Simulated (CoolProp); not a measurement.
The fluid at 282.47 K and 17.3 MPa flows at 0.63 m/s in a round tube of 50 mm bore and 45 µm roughness, fully developed (64/Re and Nu = 3.66 if laminar; Colebrook and Gnielinski if turbulent). The same conditions are run with several fluids, on thermodynamics alone (safety and materials aside).

Computed with CoolProp (reference Helmholtz-energy equation of state of each fluid (CHF3 (R23): Penoncello 2003; isobutane: Bücker 2006; o-xylene: Zhou 2012; ethanol: Schroeder 2014; C2F6 (R116): Lemmon 2006)).

```tsv
fluid	Reynolds number	Darcy friction factor	pressure drop (Pa/m)	heat-transfer coefficient (W/(m² K))	mass flow (kg/h)
CHF3 (R23)	299000	0.0202	91.2	1910	___
isobutane	83900	0.0222	52.4	1040	2650
o-xylene	___	0.0265	___	698	4010
ethanol	___	0.0292	93.9	___	3610
C2F6 (R116)	229000	0.0205	___	1280	5940
```

Question: Complete the blanks.

Answer: 
- CHF3 (R23), mass flow (kg/h): 5070
- o-xylene, Reynolds number: 25700
- o-xylene, pressure drop (Pa/m): 94.5
- ethanol, Reynolds number: 15700
- ethanol, heat-transfer coefficient (W/(m² K)): 654
- C2F6 (R116), pressure drop (Pa/m): 108

Transport values come from each fluid's own correlations; those of C2F6 (R116) are estimates that may be off by 10 % or more.
